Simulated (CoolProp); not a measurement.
The fluid at 298.15 K and 3 MPa flows at 0.1 m/s in a round tube of 12.7 mm bore and 45 µm roughness, fully developed (64/Re and Nu = 3.66 if laminar; Colebrook and Gnielinski if turbulent). The same conditions are run with several fluids, on thermodynamics alone (safety and materials aside).

Computed with CoolProp (reference Helmholtz-energy equation of state of each fluid (R1234yf: Lemmon 2022; propane: Lemmon 2009; R407C: Lemmon 2003; c-C4F8 (RC318): Platzer 1990; R11: Jacobsen 1992)). The equations of Platzer and Polt are older, rougher fits. Blends and air are pseudo-pure fits.

Problem. Rank R1234yf, propane, R407C, c-C4F8 (RC318), R11 by Reynolds number, highest first.

Solution. R407C (9280), R1234yf (9120), propane (6250), c-C4F8 (RC318) (4960), R11 (4220)

| fluid | Darcy friction factor | pressure drop (Pa/m) | heat-transfer coefficient (W/(m² K)) | mass flow (kg/h) |
|---|---|---|---|---|
| R1234yf | 0.0364 | 15.9 | 305 | 50.5 |
| propane | 0.0392 | 7.69 | 291 | 22.7 |
| R407C | 0.0363 | 16.4 | 383 | 52.5 |
| c-C4F8 (RC318) | 0.0412 | 24.6 | 213 | 69.2 |
| R11 | 0.0428 | 25.0 | 205 | 67.7 |

Transport values come from each fluid's own correlations; those of R1234yf, c-C4F8 (RC318), R11 are estimates that may be off by 10 % or more.
